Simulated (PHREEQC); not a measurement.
Part of a PHREEQC output (ion-association model, phreeqc.dat) (species under 1e-09 mol/kgw left out):

```
Initial solution 1.

-----------------------------Solution composition------------------------------

	Elements           Molality       Moles

	Al                1.500e-05   1.500e-05
	C(4)              1.248e-05   1.248e-05  Equilibrium with CO2(g)
	Cl                4.970e-05   4.970e-05
	K                 4.700e-06   4.700e-06
	S(6)              2.700e-05   2.700e-05

----------------------------Description of solution----------------------------

                                       pH  =   4.260      Charge balance
                                       pe  =   4.000
    Specific Conductance (µS/cm,  20°C)  = 26
                        Density (g/cm³)  =   0.99821
                               Volume (L)  =   1.00180
                        Activity of water  =   1.000
                 Ionic strength (mol/kgw)  =   1.672e-04
                       Mass of water (kg)  =   1.000e+00
                 Total alkalinity (eq/kg)  =  -5.400e-05
                       Total CO2 (mol/kg)  =   1.248e-05
                       Temperature (°C)  =  20.00
                  Electrical balance (eq)  =   2.575e-19
 Percent error, 100*(Cat-|An|)/(Cat+|An|)  =   0.00
                               Iterations  =  25
                                  Total H  = 1.110125e+02
                                  Total O  = 5.550635e+01

----------------------------Distribution of species----------------------------

                                               Log       Log       Log    mole V
   Species          Molality    Activity  Molality  Activity     Gamma  cm³/mol

   H+              5.576e-05   5.496e-05    -4.254    -4.260    -0.006      0.00
   H2O             5.551e+01   1.000e+00     1.744    -0.000     0.000     18.05
Al            1.500e-05
   Al+3            1.254e-05   1.100e-05    -4.902    -4.959    -0.057    -42.07
   AlOH+2          1.518e-06   1.431e-06    -5.819    -5.844    -0.026    -27.64
   AlSO4+          8.123e-07   8.004e-07    -6.090    -6.097    -0.006     (0)
   Al(OH)2+        1.321e-07   1.302e-07    -6.879    -6.885    -0.006     (0)
C(4)          1.248e-05
   CO2             1.238e-05   1.239e-05    -4.907    -4.907     0.000     34.19
   HCO3-           9.493e-08   9.355e-08    -7.023    -7.029    -0.006     24.26
Cl            4.970e-05
   Cl-             4.970e-05   4.897e-05    -4.304    -4.310    -0.006     17.89
K             4.700e-06
   K+              4.699e-06   4.630e-06    -5.328    -5.334    -0.006      8.82
S(6)          2.700e-05
   SO4-2           2.607e-05   2.457e-05    -4.584    -4.610    -0.026     13.73
   AlSO4+          8.123e-07   8.004e-07    -6.090    -6.097    -0.006     (0)
   HSO4-           1.197e-07   1.180e-07    -6.922    -6.928    -0.006     39.89

------------------------------Saturation indices-------------------------------

  Phase               SI** log IAP   log K(293 K,   1 atm)

  Al(OH)3(a)       -3.31      7.82   11.13  Al(OH)3
  Alunite          -3.10     -3.87   -0.77  KAl3(SO4)2(OH)6
  CO2(g)           -3.50     -4.91   -1.41  CO2	 Pressure   0.0 atm, phi 1.000
  Gibbsite         -0.57      7.82    8.40  Al(OH)3
  H2(g)           -16.56    -19.65   -3.09  H2
  H2O(g)           -1.63     -0.00    1.63  H2O
  O2(g)           -51.87    -54.73   -2.85  O2
  Sylvite         -10.52     -9.64    0.87  KCl

**For a gas, SI = log10(fugacity). Fugacity = pressure * phi / 1 atm.
  For ideal gases, phi = 1.
```

**Question.** What share of the Al does its main species hold, and what mean charge does dissolved Al carry?

**Answer.** Al+3 holds 84 % of the Al; over all its species the charge per Al is 2.77.

Precipitation was switched off in this run. Complexes and solids missing from the database can't appear. Rows of some solids may be left out of the saturation table. The pe isn't typed and stays at its default of 4, so the indices of metals, sulfur and redox gases mean little.
